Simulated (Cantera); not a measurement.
**Adiabatic ignition**

An adiabatic, constant-pressure homogeneous reactor starts with 10.0 % C2H4, 14.0 % O2, 70.7 % N2, 5.22 % H2O, at 1375 K and 1.00 bar.

Detailed kinetics in Cantera: GRI-Mech 3.0 (53 species, 325 reactions). GRI-Mech 3.0 was tuned for natural gas; its chemistry of ethylene as a main component is partial and can be far from experiment.

```json
[
 {"t (s)": "2.00e-6", "T (K)": "1375", "x C2H4": "0.100", "x O2": "0.140", "x H2O": "0.0522", "x CH2O": "2.31e-10", "x H2O2": "<1e-12", "x N2O": "<1e-12"},
 {"t (s)": "4.43e-6", "T (K)": "1375", "x C2H4": "0.100", "x O2": "0.140", "x H2O": "0.0522", "x CH2O": "1.27e-9", "x H2O2": "1.21e-12", "x N2O": "<1e-12"},
 {"t (s)": "9.80e-6", "T (K)": "1375", "x C2H4": "0.100", "x O2": "0.140", "x H2O": "0.0522", "x CH2O": "1.10e-8", "x H2O2": "1.61e-11", "x N2O": "<1e-12"},
 {"t (s)": "2.17e-5", "T (K)": "1375", "x C2H4": "0.100", "x O2": "0.140", "x H2O": "0.0522", "x CH2O": "3.63e-7", "x H2O2": "7.17e-10", "x N2O": "<1e-12"},
 {"t (s)": "4.80e-5", "T (K)": "1407", "x C2H4": "0.0925", "x O2": "0.133", "x H2O": "0.0548", "x CH2O": "0.00164", "x H2O2": "9.87e-5", "x N2O": "7.67e-10"},
 {"t (s)": "0.000106", "T (K)": "2439", "x C2H4": "1.27e-5", "x O2": "7.26e-5", "x H2O": "0.110", "x CH2O": "2.38e-5", "x H2O2": "3.31e-9", "x N2O": "2.03e-8"},
 {"t (s)": "0.000235", "T (K)": "2443", "x C2H4": "3.61e-6", "x O2": "4.31e-6", "x H2O": "0.0997", "x CH2O": "8.92e-6", "x H2O2": "9.33e-10", "x N2O": "3.05e-8"},
 {"t (s)": "0.000521", "T (K)": "2435", "x C2H4": "2.54e-7", "x O2": "4.21e-6", "x H2O": "0.0946", "x CH2O": "1.98e-6", "x H2O2": "8.58e-10", "x N2O": "4.43e-8"},
 {"t (s)": "0.00115", "T (K)": "2427", "x C2H4": "4.01e-10", "x O2": "5.56e-6", "x H2O": "0.0932", "x CH2O": "2.46e-8", "x H2O2": "1.08e-9", "x N2O": "3.22e-8"},
 {"t (s)": "0.00255", "T (K)": "2420", "x C2H4": "<1e-12", "x O2": "8.32e-6", "x H2O": "0.0928", "x CH2O": "7.48e-9", "x H2O2": "1.52e-9", "x N2O": "1.49e-8"},
 {"t (s)": "0.00565", "T (K)": "2418", "x C2H4": "<1e-12", "x O2": "9.30e-6", "x H2O": "0.0928", "x CH2O": "7.38e-9", "x H2O2": "1.66e-9", "x N2O": "1.05e-8"},
 {"t (s)": "0.0125", "T (K)": "2418", "x C2H4": "<1e-12", "x O2": "9.39e-6", "x H2O": "0.0928", "x CH2O": "7.37e-9", "x H2O2": "1.67e-9", "x N2O": "7.73e-9"},
 {"t (s)": "0.0277", "T (K)": "2419", "x C2H4": "<1e-12", "x O2": "9.44e-6", "x H2O": "0.0929", "x CH2O": "7.37e-9", "x H2O2": "1.68e-9", "x N2O": "6.21e-9"},
 {"t (s)": "0.0612", "T (K)": "2419", "x C2H4": "<1e-12", "x O2": "9.46e-6", "x H2O": "0.0929", "x CH2O": "7.37e-9", "x H2O2": "1.68e-9", "x N2O": "5.76e-9"},
 {"t (s)": "0.136", "T (K)": "2419", "x C2H4": "<1e-12", "x O2": "9.46e-6", "x H2O": "0.0929", "x CH2O": "7.37e-9", "x H2O2": "1.68e-9", "x N2O": "5.72e-9"},
 {"t (s)": "0.300", "T (K)": "2419", "x C2H4": "<1e-12", "x O2": "9.46e-6", "x H2O": "0.0929", "x CH2O": "7.37e-9", "x H2O2": "1.68e-9", "x N2O": "5.72e-9"}
]
```
x: mole fraction; the columns are a selection and need not sum to one.

- time of steepest temperature rise: 55.8 µs
- temperature at 0.300 s: 2419 K
- equilibrium temperature: 2419 K
- x(C2H4) at 0.300 s: <1e-12 (gas-phase equilibrium <1e-12)
- x(O2) at 0.300 s: 9.46e-6 (gas-phase equilibrium 9.46e-6)
- x(H2O) at 0.300 s: 0.0929 (gas-phase equilibrium 0.0929)
